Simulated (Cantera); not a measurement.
An adiabatic, constant-volume homogeneous reactor starts with CH4 : O2 : N2 = 1 : 1.82 : 6.84 (molar parts), equivalence ratio 1.1, at 1375 K and 2800000 Pa.

Detailed kinetics in Cantera: GRI-Mech 3.0 (53 species, 325 reactions). The pressure lies above the range GRI-Mech 3.0 was tuned for (to about 10 atm). Above 3000 K some thermodynamic fits are extrapolated.

x: mole fraction; the columns are a selection and need not sum to one.

| t (s) | T (K) | P (bar) | x CH4 | x O2 | x H2O2 | x C2H4 | x NO2 | x CH2O | x CH2 |
|---|---|---|---|---|---|---|---|---|---|
| 2.00e-6 | 1375 | 28.0 | 0.104 | 0.188 | 4.84e-8 | 4.69e-11 | <1e-12 | ? | <1e-12 |
| 6.93e-6 | 1375 | 28.0 | 0.104 | 0.188 | 2.60e-7 | 4.11e-9 | <1e-12 | ? | <1e-12 |
| 2.40e-5 | 1375 | 28.0 | 0.103 | 0.188 | 6.51e-7 | 4.33e-7 | <1e-12 | ? | 1.87e-11 |
| 8.32e-5 | 1379 | 28.1 | 0.103 | 0.188 | 2.11e-6 | 1.05e-5 | <1e-12 | ? | 8.21e-11 |
| 0.000288 | 3167 | 67.2 | 3.32e-12 | 0.00675 | 2.51e-6 | <1e-12 | 7.30e-6 | 2.47e-8 | 5.33e-12 |
| 0.001000 | 3167 | 67.2 | 3.32e-12 | 0.00674 | 2.51e-6 | <1e-12 | 7.31e-6 | 2.47e-8 | 5.33e-12 |
| 0.00346 | 3167 | 67.2 | 3.32e-12 | 0.00674 | 2.51e-6 | <1e-12 | 7.31e-6 | 2.47e-8 | 5.33e-12 |
| 0.0120 | 3167 | 67.2 | 3.32e-12 | 0.00674 | 2.51e-6 | <1e-12 | 7.31e-6 | 2.47e-8 | 5.33e-12 |
| 0.0416 | 3167 | 67.2 | 3.32e-12 | 0.00674 | 2.51e-6 | <1e-12 | 7.31e-6 | 2.47e-8 | 5.33e-12 |
| 0.144 | 3167 | 67.2 | 3.32e-12 | 0.00674 | 2.51e-6 | <1e-12 | 7.31e-6 | 2.47e-8 | 5.33e-12 |
| 0.500 | 3167 | 67.2 | 3.32e-12 | 0.00674 | 2.51e-6 | <1e-12 | 7.31e-6 | 2.47e-8 | 5.33e-12 |
| 1.73 | 3167 | 67.2 | 3.32e-12 | 0.00674 | 2.51e-6 | <1e-12 | 7.31e-6 | 2.47e-8 | 5.33e-12 |
| 6.00 | 3167 | 67.2 | 3.32e-12 | 0.00674 | 2.51e-6 | <1e-12 | 7.31e-6 | 2.47e-8 | 5.33e-12 |

Q: What belongs in the gaps?

A: 
- 2.00e-6, x CH2O: 9.55e-8
- 6.93e-6, x CH2O: 1.71e-6
- 2.40e-5, x CH2O: 3.68e-5
- 8.32e-5, x CH2O: 0.000348
